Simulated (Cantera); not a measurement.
Input: 1 mol CHF₃, 2.2 mol F₂, held at 2148.15 K and 0.323 Torr.

Equilibrium computed with Cantera from the NASA thermochemical tables; the gas is ideal and each condensed phase is pure. Candidate condensed phases: C, C₆H₆, C₇H₈, C₈H₁₈; 95 gas species. Gases not in the tables: C₂F₆ and larger saturated fluorocarbons. The numbers say what is thermodynamically allowed, not how fast it happens.

Base state: F 0.676, HF 0.162, CF₂ 0.139, CF₄ 0.0190, CF 0.00222, CF₃ 0.00203 (mole fractions); condensed: gas only.

Problem. What changes in the equilibrium state with this change: temperature from 2148.15 K to 2375 K?

Solution. 
| species | before | after |
|---|---|---|
| F | 0.676 | 0.766 |
| HF | 0.162 | 0.145 |
| CF₂ | 0.139 | 0.0719 |
| CF₄ | 0.0190 | 9.86e-5 |
| CF | 0.00222 | 0.0167 |
| C₃ | 8.90e-8 | 0.000149 |
| C₂ | 2.14e-8 | 1.34e-5 |
| C | 4.97e-7 | 6.34e-5 |
| H | 6.99e-6 | 0.000130 |
| C(graphite), mol | 0 | 0.383 |
